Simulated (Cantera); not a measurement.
A Cantera script and what it prints.

```python
import numpy as np
import cantera as ct

gas_names = """
    C CO COS CO2 CS CS2 C2 C2O C3 C3O2 C4 C5 Fe FeC5O5 FeO O O2 O3 S SO SO2 SO3 S2 S2O S8
""".split()
cond_names = """
    C(gr) Fe(a) Fe(c) Fe(d) Fe(L) FeC5O5(L) FeO(s) FeO(L) FeS(a) FeS(b) FeS(c) FeS(L) FeSO4(s) FeS2(s)
    Fe2O3(s) Fe2S3O12(s) Fe3O4(s) S(cr1) S(cr2) S(L)
""".split()


# ... load() reads the species with a 1 bar reference pressure and builds the phases ...
atoms = {
    'FeS': {'Fe': 1, 'S': 1},
    'O2': {'O': 2},
    'CO2': {'C': 1, 'O': 2},
}
top_T = {'C(gr)': 4500, 'FeSO4(s)': 950, 'FeS2(s)': 1010, 'Fe2O3(s)': 1830, 'Fe2S3O12(s)': 1100, 'Fe3O4(s)': 1870}  # K; cautious upper limits of use, not melting points


# ... equilibrate(T, P, feed) seeds the gas with the atoms and calls Mixture.equilibrate('TP', solver="vcs", rtol=1e-11, max_steps=5000) ...
results = []
P = 800000  # Pa
for T in [1323, 1348, 1373, 1398, 1423, 1448, 1473, 1498, 1523, 1548, 1573, 1598]:
    for m in [0.21, 0.3, 0.44, 0.64, 0.93, 1.3, 2, 2.9, 4.2, 6.1]:
        feed = {'FeS': 1, 'O2': m, 'CO2': 0.15}  # mol
        mix = equilibrate(T, P, feed)
        results.append((T, P, feed, dict(zip(mix.species_names, mix.species_moles))))

for T, P, feed, n in results:
    print(f"{T:7g} {feed['O2']:10.4g}  " + (" + ".join(c for c in cond_names if n.get(c, 0) > 1e-12) or "gas only"))
```

It prints:

```
   1323       0.21  FeS(c) + Fe3O4(s)
   1323        0.3  FeS(c) + Fe3O4(s)
   1323       0.44  FeS(c) + Fe3O4(s)
   1323       0.64  FeS(c) + Fe3O4(s)
   1323       0.93  FeS(c) + Fe3O4(s)
   1323        1.3  FeS(c) + Fe3O4(s)
   1323          2  Fe2O3(s)
   1323        2.9  Fe2O3(s)
   1323        4.2  Fe2O3(s)
   1323        6.1  Fe2O3(s)
   1348       0.21  FeS(c) + Fe3O4(s)
   1348        0.3  FeS(c) + Fe3O4(s)
   1348       0.44  FeS(c) + Fe3O4(s)
   1348       0.64  FeS(c) + Fe3O4(s)
   1348       0.93  FeS(c) + Fe3O4(s)
   1348        1.3  FeS(c) + Fe3O4(s)
   1348          2  Fe2O3(s)
   1348        2.9  Fe2O3(s)
   1348        4.2  Fe2O3(s)
   1348        6.1  Fe2O3(s)
   1373       0.21  FeS(c) + Fe3O4(s)
   1373        0.3  FeS(c) + Fe3O4(s)
   1373       0.44  FeS(c) + Fe3O4(s)
   1373       0.64  FeS(c) + Fe3O4(s)
   1373       0.93  FeS(c) + Fe3O4(s)
   1373        1.3  FeS(c) + Fe3O4(s)
   1373          2  Fe2O3(s)
   1373        2.9  Fe2O3(s)
   1373        4.2  Fe2O3(s)
   1373        6.1  Fe2O3(s)
   1398       0.21  FeS(c) + Fe3O4(s)
   1398        0.3  FeS(c) + Fe3O4(s)
   1398       0.44  FeS(c) + Fe3O4(s)
   1398       0.64  FeS(c) + Fe3O4(s)
   1398       0.93  FeS(c) + Fe3O4(s)
   1398        1.3  FeS(c) + Fe3O4(s)
   1398          2  Fe2O3(s)
   1398        2.9  Fe2O3(s)
   1398        4.2  Fe2O3(s)
   1398        6.1  Fe2O3(s)
   1423       0.21  FeS(c) + Fe3O4(s)
   1423        0.3  FeS(c) + Fe3O4(s)
   1423       0.44  FeS(c) + Fe3O4(s)
   1423       0.64  FeS(c) + Fe3O4(s)
   1423       0.93  FeS(c) + Fe3O4(s)
   1423        1.3  FeS(c) + Fe3O4(s)
   1423          2  Fe2O3(s)
   1423        2.9  Fe2O3(s)
   1423        4.2  Fe2O3(s)
   1423        6.1  Fe2O3(s)
   1448       0.21  FeS(c) + Fe3O4(s)
   1448        0.3  FeS(c) + Fe3O4(s)
   1448       0.44  FeS(c) + Fe3O4(s)
   1448       0.64  FeS(c) + Fe3O4(s)
   1448       0.93  FeS(c) + Fe3O4(s)
   1448        1.3  FeS(c) + Fe3O4(s)
   1448          2  Fe2O3(s)
   1448        2.9  Fe2O3(s)
   1448        4.2  Fe2O3(s)
   1448        6.1  Fe2O3(s)
   1473       0.21  FeS(L) + Fe3O4(s)
   1473        0.3  FeS(L) + Fe3O4(s)
   1473       0.44  FeS(L) + Fe3O4(s)
   1473       0.64  FeS(L) + Fe3O4(s)
   1473       0.93  FeS(L) + Fe3O4(s)
   1473        1.3  FeS(L) + Fe3O4(s)
   1473          2  Fe2O3(s)
   1473        2.9  Fe2O3(s)
   1473        4.2  Fe2O3(s)
   1473        6.1  Fe2O3(s)
   1498       0.21  FeS(L) + Fe3O4(s)
   1498        0.3  FeS(L) + Fe3O4(s)
   1498       0.44  FeS(L) + Fe3O4(s)
   1498       0.64  FeS(L) + Fe3O4(s)
   1498       0.93  FeS(L) + Fe3O4(s)
   1498        1.3  FeS(L) + Fe3O4(s)
   1498          2  Fe2O3(s)
   1498        2.9  Fe2O3(s)
   1498        4.2  Fe2O3(s)
   1498        6.1  Fe2O3(s)
   1523       0.21  FeO(s) + FeS(L)
   1523        0.3  FeO(s) + FeS(L)
   1523       0.44  FeS(L) + Fe3O4(s)
   1523       0.64  FeS(L) + Fe3O4(s)
   1523       0.93  FeS(L) + Fe3O4(s)
   1523        1.3  FeS(L) + Fe3O4(s)
   1523          2  Fe2O3(s)
   1523        2.9  Fe2O3(s)
   1523        4.2  Fe2O3(s)
   1523        6.1  Fe2O3(s)
   1548       0.21  FeO(s) + FeS(L)
   1548        0.3  FeO(s) + FeS(L)
   1548       0.44  FeO(s) + FeS(L)
   1548       0.64  FeO(s) + FeS(L)
   1548       0.93  FeO(s) + FeS(L)
   1548        1.3  FeO(s) + FeS(L)
   1548          2  Fe2O3(s)
   1548        2.9  Fe2O3(s)
   1548        4.2  Fe2O3(s)
   1548        6.1  Fe2O3(s)
   1573       0.21  FeO(s) + FeS(L)
   1573        0.3  FeO(s) + FeS(L)
   1573       0.44  FeO(s) + FeS(L)
   1573       0.64  FeO(s) + FeS(L)
   1573       0.93  FeO(s) + FeS(L)
   1573        1.3  FeO(s) + FeS(L)
   1573          2  Fe2O3(s)
   1573        2.9  Fe2O3(s)
   1573        4.2  Fe2O3(s)
   1573        6.1  Fe2O3(s)
   1598       0.21  FeO(s) + FeS(L)
   1598        0.3  FeO(s) + FeS(L)
   1598       0.44  FeO(s) + FeS(L)
   1598       0.64  FeO(s) + FeS(L)
   1598       0.93  FeO(s) + FeS(L)
   1598        1.3  FeO(s) + FeS(L)
   1598          2  Fe2O3(s)
   1598        2.9  Fe2O3(s)
   1598        4.2  Fe2O3(s)
   1598        6.1  Fe2O3(s)
```

Equilibrium computed with Cantera from the NASA thermochemical tables; the gas is ideal and each condensed phase is pure. Metal and sulfide melt together well below either melting point, which pure phases cannot show. Mutual solubility and eutectic melting of coexisting phases are not modelled. The tables' stoichiometric FeO is somewhat more stable than real wüstite, so its field is too wide. FeO, FeS: taken at fixed stoichiometry.
